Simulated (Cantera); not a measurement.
An isothermal, constant-pressure homogeneous reactor starts with C2H4 : O2 : N2 = 0.015 : 0.0065 : 1 (molar parts), equivalence ratio 6.9, at 1000 K and 3000 Torr. Integrator tolerance rtol = 1e-08.

Cantera simulation using GRI-Mech 3.0 (53 species, 325 reactions); the numbers are that mechanism's predictions, not measurements. GRI-Mech 3.0 was tuned for natural gas; its chemistry of ethylene as a main component is partial and can be far from experiment. GRI-Mech 3.0 stops at C3 and has no aromatics, soot or wall deposition, so with more carbon than oxygen in the feed, carbon stays in small species such as C2H2 where larger ones or solid carbon would form.

Question: What does this change do: C2H4 0.015 to 0.0039 parts?

Answer: 
| quantity | before | after |
|---|---|---|
| x(C2H4) at 40.0 s | 0.00865 (gas-phase equilibrium 0.000570) | 0.000252 (gas-phase equilibrium <1e-12) |
| x(O2) at 40.0 s | <1e-12 (gas-phase equilibrium <1e-12) | 3.80e-7 (gas-phase equilibrium <1e-12) |
| x(H) at 40.0 s | 9.04e-10 (gas-phase equilibrium 5.19e-11) | 6.76e-10 (gas-phase equilibrium 8.41e-11) |
| x(CH2O) at 40.0 s | 2.27e-8 (gas-phase equilibrium 5.71e-11) | 2.46e-8 (gas-phase equilibrium 5.73e-11) |
| x(C2H6) at 40.0 s | 0.000238 (gas-phase equilibrium 1.26e-5) | 4.21e-6 (gas-phase equilibrium <1e-12) |
| x(HO2) at 40.0 s | <1e-12 (gas-phase equilibrium <1e-12) | 1.69e-11 (gas-phase equilibrium <1e-12) |

Question: What does this change do: pressure from 3000 Torr to 750 Torr?

Answer: 
```
quantity                                              before                                     after
-----------------  -----------------------------------------  ----------------------------------------
x(C2H4) at 40.0 s   0.00865 (gas-phase equilibrium 0.000570)  0.00833 (gas-phase equilibrium 0.000511)
x(O2) at 40.0 s        <1e-12 (gas-phase equilibrium <1e-12)   1.62e-12 (gas-phase equilibrium <1e-12)
x(H) at 40.0 s     9.04e-10 (gas-phase equilibrium 5.19e-11)  2.84e-9 (gas-phase equilibrium 1.43e-10)
x(CH2O) at 40.0 s   2.27e-8 (gas-phase equilibrium 5.71e-11)  1.19e-8 (gas-phase equilibrium 2.71e-11)
x(C2H6) at 40.0 s   0.000238 (gas-phase equilibrium 1.26e-5)  0.000104 (gas-phase equilibrium 5.38e-6)
x(HO2) at 40.0 s       <1e-12 (gas-phase equilibrium <1e-12)     <1e-12 (gas-phase equilibrium <1e-12)
```
